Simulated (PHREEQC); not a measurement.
Part of a PHREEQC output (ion-association model, phreeqc.dat) (species under 1e-09 mol/kgw left out):

```
Initial solution 1.

-----------------------------Solution composition------------------------------

	Elements           Molality       Moles

	F                 8.680e-02   8.680e-02
	S(6)              5.600e-02   5.600e-02
	Si                2.500e-05   2.500e-05
	Tma               4.800e-03   4.800e-03

----------------------------Description of solution----------------------------

                                       pH  =   1.248      Charge balance
                                       pe  =   4.000
    Specific Conductance (µS/cm,  25°C)  = 23514
                        Density (g/cm³)  =   1.00165
                               Volume (L)  =   1.00592
                        Activity of water  =   0.996
                 Ionic strength (mol/kgw)  =   8.801e-02
                       Mass of water (kg)  =   1.000e+00
                 Total alkalinity (eq/kg)  =  -1.940e-01
                       Temperature (°C)  =  25.00
                  Electrical balance (eq)  =  -1.480e-14
 Percent error, 100*(Cat-|An|)/(Cat+|An|)  =  -0.00
                               Iterations  =  17
                                  Total H  = 1.112063e+02
                                  Total O  = 5.573022e+01

----------------------------Distribution of species----------------------------

                                               Log       Log       Log    mole V
   Species          Molality    Activity  Molality  Activity     Gamma  cm³/mol

   H+              6.809e-02   5.655e-02    -1.167    -1.248    -0.081      0.00
   H2O             5.551e+01   9.963e-01     1.744    -0.002     0.000     18.07
F             8.680e-02
   HF              8.448e-02   8.621e-02    -1.073    -1.064     0.009     12.50
   F-              1.318e-03   1.016e-03    -2.880    -2.993    -0.113     -1.07
   HF2-            4.264e-04   3.362e-04    -3.370    -3.473    -0.103     22.31
   SiF6-2          2.500e-05   9.795e-06    -4.602    -5.009    -0.407     43.57
S(6)          5.600e-02
   HSO4-           4.091e-02   3.225e-02    -1.388    -1.491    -0.103     40.52
   SO4-2           1.509e-02   5.866e-03    -1.821    -2.232    -0.410     15.51
Si            2.500e-05
   SiF6-2          2.500e-05   9.795e-06    -4.602    -5.009    -0.407     43.57
Tma           4.800e-03
   Tma+            4.800e-03   3.736e-03    -2.319    -2.428    -0.109     (0)

------------------------------Saturation indices-------------------------------

  Phase               SI** log IAP   log K(298 K,   1 atm)

  Chalcedony       -8.69    -12.24   -3.55  SiO2
  H2(g)           -10.54    -13.65   -3.10  H2
  H2O(g)           -1.50     -0.00    1.50  H2O
  O2(g)           -62.20    -65.09   -2.89  O2
  Quartz           -8.26    -12.24   -3.98  SiO2
  SiO2(a)          -9.53    -12.24   -2.71  SiO2

**For a gas, SI = log10(fugacity). Fugacity = pressure * phi / 1 atm.
  For ideal gases, phi = 1.
```

Q: What share of the S does its main species hold, and what mean charge does dissolved S carry?

A: HSO4- holds 73 % of the S; over all its species the charge per S is -1.27.

No solid was allowed to form. Species that the database lacks are ignored. (CH3)4N+ isn't in the database: it is added as a free cation with an ion size of 4 Å. SiF6-2 is the database's only silicon fluoride. Rows of some solids may be left out of the saturation table. The pe isn't typed and stays at its default of 4, so the indices of metals, sulfur and redox gases mean little. The printed conductance leaves out ions that have no diffusion coefficient in the database.
